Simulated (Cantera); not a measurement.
Stirred combustor or abatement burner

A perfectly stirred reactor is fed with 3.34 % CH₄, 1.60 % C₂H₆, 18.9 % O₂, 71.1 % N₂, 5.01 % CO₂, equivalence ratio 0.65, at 240000 Pa; it is adiabatic with a 475 K inlet, and is followed from long to short residence time, starting on the burning branch (τ in s: 0.033, 0.014, 0.0059, 0.0025, 0.0011, 0.00045, 0.00019, 8e-05, 3.4e-05, 1.4e-05, 6.1e-06).

Detailed kinetics in Cantera: GRI-Mech 3.0 (53 species, 325 reactions).

```csv
τ (s),T (K),x CH₄,x C₂H₆,x O₂,x H₂O₂,x CH₃,x CH₂O
0.033,1802,8.61e-6,9.50e-7,0.0656,1.28e-7,2.41e-6,1.32e-6
0.014,1796,1.51e-5,1.75e-6,0.0658,1.82e-7,4.07e-6,2.41e-6
0.0059,1786,2.66e-5,3.20e-6,0.0661,2.59e-7,6.90e-6,4.46e-6
0.0025,1771,4.77e-5,5.84e-6,0.0668,3.66e-7,1.18e-5,8.42e-6
0.0011,1748,8.67e-5,1.06e-5,0.0678,5.06e-7,2.05e-5,1.59e-5
0.00045,1707,0.000181,2.19e-5,0.0701,7.27e-7,3.95e-5,3.32e-5
0.00019,1637,0.000471,5.53e-5,0.0748,1.08e-6,8.92e-5,7.98e-5
8.0e-5,475,0.0334,0.0160,0.189,<1e-12,<1e-12,<1e-12
3.4e-5,475,0.0334,0.0160,0.189,<1e-12,<1e-12,<1e-12
1.4e-5,475,0.0334,0.0160,0.189,<1e-12,<1e-12,<1e-12
6.1e-6,475,0.0334,0.0160,0.189,<1e-12,<1e-12,<1e-12
```
x: mole fraction; the columns are a selection and need not sum to one.
